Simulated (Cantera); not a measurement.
An isothermal, constant-pressure homogeneous reactor starts with C₂H₆ : O₂ : N₂ = 0.013 : 0.0047 : 1 (molar parts), at 1300 K and 4.93 atm. Integrator tolerance rtol = 1e-08.

Detailed kinetics in Cantera: GRI-Mech 3.0 (53 species, 325 reactions). GRI-Mech 3.0 stops at C3 and has no aromatics, soot or wall deposition, so with more carbon than oxygen in the feed, carbon stays in small species such as C2H2 where larger ones or solid carbon would form.

**Question.** What does this change do: N2 1 to 9.7 parts?

**Answer.** 
```tsv
quantity	before	after
x(C₂H₆) at 3.00 s	5.11e-6 (gas-phase equilibrium 1.15e-6)	4.32e-8 (gas-phase equilibrium 5.62e-10)
x(O₂) at 3.00 s	<1e-12 (gas-phase equilibrium <1e-12)	9.49e-7 (gas-phase equilibrium <1e-12)
x(H₂) at 3.00 s	0.0179 (gas-phase equilibrium 0.0227)	0.00215 (gas-phase equilibrium 0.00309)
x(C₂H₄) at 3.00 s	0.00157 (gas-phase equilibrium 0.000202)	2.82e-5 (gas-phase equilibrium 7.23e-7)
x(NO₂) at 3.00 s	<1e-12 (gas-phase equilibrium <1e-12)	<1e-12 (gas-phase equilibrium <1e-12)
x(O) at 3.00 s	<1e-12 (gas-phase equilibrium <1e-12)	<1e-12 (gas-phase equilibrium <1e-12)
x(N₂O) at 3.00 s	<1e-12 (gas-phase equilibrium <1e-12)	5.06e-12 (gas-phase equilibrium <1e-12)
```
